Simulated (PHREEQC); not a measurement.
Make-up at 25 °C: 0.05 mol TMAH, 0.046 mol NaAlO2 and 0.00013 mol Na2CO3 per kg of water. Closed to the air; pH follows from the charge balance.

All values are PHREEQC results (ion-association model, phreeqc.dat), not measurements.

Question: Give the saturation index SI = log(IAP/K) of Gibbsite (Al(OH)3), Al(OH)3(a) (Al(OH)3), before anything precipitates. Which could form?

Answer: Gibbsite +0.53; Al(OH)3(a) -2.16. Supersaturated: Gibbsite. (pH 12.58.)

(CH3)4N+ isn't in the database: it is added as a free cation with an ion size of 4 Å.
